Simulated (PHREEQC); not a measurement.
4.9 g of hydrous ferric oxide (600 m²/g; 0.2 weak and 0.005 strong sites per Fe, Dzombak-Morel constants, no electrostatic term) in 1 kg of water with 0.001 mol/kgw of an inert sodium salt and 9.2e-05 mol/kgw MgCl2, 0.0089 mol/kgw PbCl2 and 0.00013 mol/kgw CdCl2, at 25 °C; the pH is set by adding NaOH or the inert anion's acid. O2 is buffered at 0.21 atm. CO2 from the air is kept out. Precipitation was switched off in this run.

All values are PHREEQC results (ion-association model, wateq4f.dat), not measurements.

| pH | Mg sorbed (%) | Pb sorbed (%) | Cd sorbed (%) |
|---|---|---|---|
| 3 | 0.0 | 2.8 | 0.0 |
| 3.75 | 0.0 | ? | 0.0 |
| 4.12 | 0.0 | 9.7 | 0.0 |
| 4.88 | 0.0 | 60.8 | 0.1 |
| 5.25 | 0.0 | 84.3 | ? |
| 6 | 0.2 | 99.1 | ? |
| 6.75 | ? | 100.0 | 51.0 |
| 7.12 | 16.1 | 100.0 | ? |
| 7.88 | ? | 100.0 | ? |
| 8.25 | 82.3 | 100.0 | ? |
| 9 | 93.9 | 100.0 | 99.7 |

Task: What belongs in the gaps?

Result: 
- 3.75, Pb sorbed (%): 4.4
- 5.25, Cd sorbed (%): 0.2
- 6, Cd sorbed (%): 4.1
- 6.75, Mg sorbed (%): 4.5
- 7.12, Cd sorbed (%): 81.0
- 7.88, Mg sorbed (%): 66.3
- 7.88, Cd sorbed (%): 97.7
- 8.25, Cd sorbed (%): 99.0

The oxide is taken as insoluble; below pH 4 it would dissolve.
